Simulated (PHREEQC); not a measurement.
PHREEQC input (ion-association model, wateq4f.dat):

```
SOLUTION 1
  temp 50
  units mmol/kgw
  pH 7 charge
  S(6) 1.5
  Mn(2) 1.5
END
```

Output (species under 1e-12 mol/kgw left out):

```
Initial solution 1.

-----------------------------Solution composition------------------------------

	Elements           Molality       Moles

	Mn(2)             1.500e-03   1.500e-03
	S(6)              1.500e-03   1.500e-03

----------------------------Description of solution----------------------------

                                       pH  =   6.371      Charge balance
                                       pe  =   4.000
                        Activity of water  =   1.000
                 Ionic strength (mol/kgw)  =   5.053e-03
                       Mass of water (kg)  =   1.000e+00
                 Total alkalinity (eq/kg)  =   1.225e-16
                       Temperature (°C)  =  50.00
                  Electrical balance (eq)  =  -1.139e-15
 Percent error, 100*(Cat-|An|)/(Cat+|An|)  =  -0.00
                               Iterations  =   4
                                  Total H  = 1.110124e+02
                                  Total O  = 5.551222e+01

----------------------------Distribution of species----------------------------

                                               Log       Log       Log    mole V
   Species          Molality    Activity  Molality  Activity     Gamma  cm³/mol

   H+              4.577e-07   4.259e-07    -6.339    -6.371    -0.031      0.00
   OH-             1.351e-07   1.246e-07    -6.869    -6.904    -0.035     (0)
   H2O             5.551e+01   1.000e+00     1.744    -0.000     0.000     18.23
Mn(2)         1.500e-03
   Mn+2            1.263e-03   9.295e-04    -2.899    -3.032    -0.133     (0)
   MnSO4           2.367e-04   2.370e-04    -3.626    -3.625     0.001     (0)
   MnOH+           3.976e-07   3.677e-07    -6.401    -6.434    -0.034     (0)
S(6)          1.500e-03
   SO4-2           1.263e-03   9.233e-04    -2.899    -3.035    -0.136     (0)
   MnSO4           2.367e-04   2.370e-04    -3.626    -3.625     0.001     (0)
   HSO4-           7.501e-08   6.931e-08    -7.125    -7.159    -0.034     (0)

------------------------------Saturation indices-------------------------------

  Phase               SI** log IAP   log K(323 K,   1 atm)

  Birnessite      -13.15     30.45   43.60  MnO2
  H2(g)           -20.74    -23.99   -3.25  H2
  H2O(g)           -0.91     -0.00    0.91  H2O
  Hausmannite      -5.45     49.87   55.32  Mn3O4
  Manganite        -5.26     20.08   25.34  MnOOH
  MnSO4            -7.86     -6.07    1.79  MnSO4
  Nsutite         -12.11     30.45   42.56  MnO2
  O2(g)           -33.92    -36.95   -3.03  O2
  Pyrochroite      -5.49      9.71   15.20  Mn(OH)2
  Pyrolusite       -7.24     30.45   37.69  MnO2

**For a gas, SI = log10(fugacity). Fugacity = pressure * phi / 1 atm.
  For ideal gases, phi = 1.
```

No solid was allowed to form. Species that the database lacks are ignored. Constants without temperature data keep their 25 °C values here. Rows of some solids may be left out of the saturation table. The pe isn't typed and stays at its default of 4, so the indices of metals, sulfur and redox gases mean little. Solids whose constants lack an enthalpy keep their 25 °C log K in the table.
